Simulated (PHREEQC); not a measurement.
PHREEQC input (ion-association model, phreeqc.dat):

```
SOLUTION 1
  temp 25
  units mmol/kgw
  pH 7 charge
  N(5) 153.5
  Al 50
  C(4) 0.061
END
```

Output (species under 1e-10 mol/kgw left out):

```
Initial solution 1.

-----------------------------Solution composition------------------------------

	Elements           Molality       Moles

	Al                5.000e-02   5.000e-02
	C(4)              6.100e-05   6.100e-05
	N(5)              1.535e-01   1.535e-01

----------------------------Description of solution----------------------------

                                       pH  =   2.554      Charge balance
                                       pe  =   4.000
    Specific Conductance (µS/cm,  25°C)  = 13304
                        Density (g/cm³)  =   1.00530
                               Volume (L)  =   1.00554
                        Activity of water  =   0.996
                 Ionic strength (mol/kgw)  =   3.034e-01
                       Mass of water (kg)  =   1.000e+00
                 Total alkalinity (eq/kg)  =  -3.500e-03
                       Total CO2 (mol/kg)  =   6.100e-05
                       Temperature (°C)  =  25.00
                  Electrical balance (eq)  =   4.766e-14
 Percent error, 100*(Cat-|An|)/(Cat+|An|)  =   0.00
                               Iterations  =  12
                                  Total H  = 1.110161e+02
                                  Total O  = 5.596691e+01

----------------------------Distribution of species----------------------------

                                               Log       Log       Log    mole V
   Species          Molality    Activity  Molality  Activity     Gamma  cm³/mol

   H+              3.572e-03   2.793e-03    -2.447    -2.554    -0.107      0.00
   H2O             5.551e+01   9.965e-01     1.744    -0.002     0.000     18.07
Al            5.000e-02
   Al+3            4.993e-02   5.451e-03    -1.302    -2.264    -0.962    -40.64
   AlOH+2          7.151e-05   1.932e-05    -4.146    -4.714    -0.568    -26.82
   Al(OH)2+        7.495e-08   5.403e-08    -7.125    -7.267    -0.142     (0)
C(4)          6.100e-05
   CO2             6.099e-05   6.540e-05    -4.215    -4.184     0.030     34.43
   HCO3-           1.440e-08   1.038e-08    -7.842    -7.984    -0.142     25.87
N(5)          1.535e-01
   NO3-            1.535e-01   1.009e-01    -0.814    -0.996    -0.182     30.01

------------------------------Saturation indices-------------------------------

  Phase               SI** log IAP   log K(298 K,   1 atm)

  Al(OH)3(a)       -5.41      5.39   10.80  Al(OH)3
  CO2(g)           -2.72     -4.18   -1.47  CO2
  Gibbsite         -2.72      5.39    8.11  Al(OH)3
  H2(g)           -13.16    -16.26   -3.10  H2
  H2O(g)           -1.50     -0.00    1.50  H2O
  O2(g)           -56.97    -59.87   -2.89  O2

**For a gas, SI = log10(fugacity). Fugacity = pressure * phi / 1 atm.
  For ideal gases, phi = 1.
```

This is a speciation only: nothing precipitates in the calculation. Species that the database lacks are ignored. Rows of some solids may be left out of the saturation table. The pe isn't typed and stays at its default of 4, so the indices of metals, sulfur and redox gases mean little.
